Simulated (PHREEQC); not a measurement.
PHREEQC input (ion-association model, wateq4f.dat):

```
SOLUTION 1
  temp 45
  units mol/kgw
  pH 7 charge
  K 0.2592
  C(4) 0.00487
  Li 0.00054
END
```

Output (species under 1e-12 mol/kgw left out):

```
Initial solution 1.

-----------------------------Solution composition------------------------------

	Elements           Molality       Moles

	C(4)              4.870e-03   4.870e-03
	K                 2.592e-01   2.592e-01
	Li                5.400e-04   5.400e-04

----------------------------Description of solution----------------------------

                                       pH  =  12.637      Charge balance
                                       pe  =   4.000
                        Activity of water  =   0.991
                 Ionic strength (mol/kgw)  =   2.646e-01
                       Mass of water (kg)  =   1.000e+00
                 Total alkalinity (eq/kg)  =   2.597e-01
                       Total CO2 (mol/kg)  =   4.870e-03
                       Temperature (°C)  =  45.00
                  Electrical balance (eq)  =  -9.204e-14
 Percent error, 100*(Cat-|An|)/(Cat+|An|)  =  -0.00
                               Iterations  =  10
                                  Total H  = 1.112624e+02
                                  Total O  = 5.577083e+01

----------------------------Distribution of species----------------------------

                                               Log       Log       Log    mole V
   Species          Molality    Activity  Molality  Activity     Gamma  cm³/mol

   OH-             2.500e-01   1.689e-01    -0.602    -0.772    -0.170     (0)
   H2O             5.551e+01   9.913e-01     1.744    -0.004     0.000     18.19
C(4)          4.870e-03
   CO3-2           4.863e-03   1.319e-03    -2.313    -2.880    -0.567     (0)
   HCO3-           6.617e-06   4.775e-06    -5.179    -5.321    -0.142     (0)
   CO2             2.036e-12   2.163e-12   -11.691   -11.665     0.026     (0)
K             2.592e-01
   K+              2.592e-01   1.767e-01    -0.586    -0.753    -0.166     (0)
Li            5.400e-04
   Li+             5.400e-04   3.962e-04    -3.268    -3.402    -0.135     (0)

------------------------------Saturation indices-------------------------------

  Phase               SI** log IAP   log K(318 K,   1 atm)

  CO2(g)          -10.00    -11.66   -1.67  CO2
  H2(g)           -33.27    -36.51   -3.23  H2
  H2O(g)           -1.03     -0.00    1.03  H2O
  O2(g)           -10.32    -13.33   -3.01  O2

**For a gas, SI = log10(fugacity). Fugacity = pressure * phi / 1 atm.
  For ideal gases, phi = 1.
```

Precipitation was switched off in this run. Species that the database lacks are ignored. At this temperature some constants are extrapolated from 25 °C, and those without enthalpy data are left unchanged. Rows of some solids may be left out of the saturation table. The pe isn't typed and stays at its default of 4, so the indices of metals, sulfur and redox gases mean little. Solids whose constants lack an enthalpy keep their 25 °C log K in the table.
